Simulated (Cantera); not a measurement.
Input (Python, Cantera) and output of one run.

```python
import numpy as np
import cantera as ct

gas_names = [...]  # 109 gases of nasa_gas.yaml made of C, Cl, H, Si
cond_names = """
    C(gr) C6H6(L) C7H8(L) C8H18(L),n-octa Si(cr) Si(L) SiC(b)
""".split()


# ... load() reads the species with a 1 bar reference pressure and builds the phases ...
atoms = {
    'SiCl4': {'Si': 1, 'CL': 4},
    'C2H4': {'C': 2, 'H': 4},
    'H2': {'H': 2},
}
top_T = {'C(gr)': 4500, 'SiC(b)': 3050}  # K; cautious upper limits of use, not melting points


# ... equilibrate(T, P, feed) seeds the gas with the atoms and calls Mixture.equilibrate('TP', solver="gibbs", rtol=1e-10, max_steps=50000) ...
results = []
feed = {'SiCl4': 1, 'C2H4': 0.0053, 'H2': 510}  # mol
for P in [100, 220, 460, 1000, 2200, 4600, 10000, 22000, 46000, 100000]:
    for T in [1950, 2000, 2050, 2100, 2150, 2200, 2250, 2300, 2350, 2400, 2450]:
        mix = equilibrate(T, P, feed)
        results.append((T, P, feed, dict(zip(mix.species_names, mix.species_moles))))

for T, P, feed, n in results:
    print(f"{T:7g} {P:10.4g}  " + (" + ".join(c for c in cond_names if n.get(c, 0) > 1e-12) or "gas only"))
```

Output:

```
   1950        100  gas only
   2000        100  gas only
   2050        100  gas only
   2100        100  gas only
   2150        100  gas only
   2200        100  gas only
   2250        100  gas only
   2300        100  gas only
   2350        100  gas only
   2400        100  gas only
   2450        100  gas only
   1950        220  gas only
   2000        220  gas only
   2050        220  gas only
   2100        220  gas only
   2150        220  gas only
   2200        220  gas only
   2250        220  gas only
   2300        220  gas only
   2350        220  gas only
   2400        220  gas only
   2450        220  gas only
   1950        460  gas only
   2000        460  gas only
   2050        460  gas only
   2100        460  gas only
   2150        460  gas only
   2200        460  gas only
   2250        460  gas only
   2300        460  gas only
   2350        460  gas only
   2400        460  gas only
   2450        460  gas only
   1950       1000  gas only
   2000       1000  gas only
   2050       1000  gas only
   2100       1000  gas only
   2150       1000  gas only
   2200       1000  gas only
   2250       1000  gas only
   2300       1000  gas only
   2350       1000  gas only
   2400       1000  gas only
   2450       1000  gas only
   1950       2200  Si(L)
   2000       2200  gas only
   2050       2200  gas only
   2100       2200  gas only
   2150       2200  gas only
   2200       2200  gas only
   2250       2200  gas only
   2300       2200  gas only
   2350       2200  gas only
   2400       2200  gas only
   2450       2200  gas only
   1950       4600  Si(L) + SiC(b)
   2000       4600  Si(L)
   2050       4600  gas only
   2100       4600  gas only
   2150       4600  gas only
   2200       4600  gas only
   2250       4600  gas only
   2300       4600  gas only
   2350       4600  gas only
   2400       4600  gas only
   2450       4600  gas only
   1950      1e+04  Si(L) + SiC(b)
   2000      1e+04  Si(L) + SiC(b)
   2050      1e+04  Si(L)
   2100      1e+04  gas only
   2150      1e+04  gas only
   2200      1e+04  gas only
   2250      1e+04  gas only
   2300      1e+04  gas only
   2350      1e+04  gas only
   2400      1e+04  gas only
   2450      1e+04  gas only
   1950    2.2e+04  Si(L) + SiC(b)
   2000    2.2e+04  Si(L) + SiC(b)
   2050    2.2e+04  Si(L)
   2100    2.2e+04  Si(L)
   2150    2.2e+04  Si(L)
   2200    2.2e+04  gas only
   2250    2.2e+04  gas only
   2300    2.2e+04  gas only
   2350    2.2e+04  gas only
   2400    2.2e+04  gas only
   2450    2.2e+04  gas only
   1950    4.6e+04  Si(L) + SiC(b)
   2000    4.6e+04  Si(L) + SiC(b)
   2050    4.6e+04  Si(L)
   2100    4.6e+04  Si(L)
   2150    4.6e+04  Si(L)
   2200    4.6e+04  Si(L)
   2250    4.6e+04  gas only
   2300    4.6e+04  gas only
   2350    4.6e+04  gas only
   2400    4.6e+04  gas only
   2450    4.6e+04  gas only
   1950      1e+05  Si(L)
   2000      1e+05  Si(L)
   2050      1e+05  Si(L)
   2100      1e+05  Si(L)
   2150      1e+05  Si(L)
   2200      1e+05  Si(L)
   2250      1e+05  Si(L)
   2300      1e+05  gas only
   2350      1e+05  gas only
   2400      1e+05  gas only
   2450      1e+05  gas only
```

These are equilibrium values from Cantera (NASA tables, ideal gas, pure condensed phases), not measurements of a reactor. Mutual solubility and eutectic melting of coexisting phases are not modelled. The tables' values for SiCl3 are old estimates.
